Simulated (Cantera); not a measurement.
Mixture: C2H4 : O2 : N2 = 1 : 3.61 : 13.6 (molar parts), equivalence ratio 0.83, at 500000 Pa, adiabatic and at constant volume. Ignition delay is the time to a rise of 400 K.

Cantera simulation using GRI-Mech 3.0 (53 species, 325 reactions); the numbers are that mechanism's predictions, not measurements. GRI-Mech 3.0 was tuned for natural gas; its chemistry of ethylene as a main component is partial and can be far from experiment.

Task: Predict: delay at 1050 K; delay at 1250 K; delay at 1450 K; delay at 1650 K; apparent activation energy between 1550 and 1750 K.

Result: 
| Property | Value |
|---|---|
| delay at 1050 K | 42.0 ms |
| delay at 1250 K | 0.216 ms |
| delay at 1450 K | 11.7 µs |
| delay at 1650 K | 4.25 µs |
| apparent activation energy between 1550 and 1750 K | 87 kJ/mol |
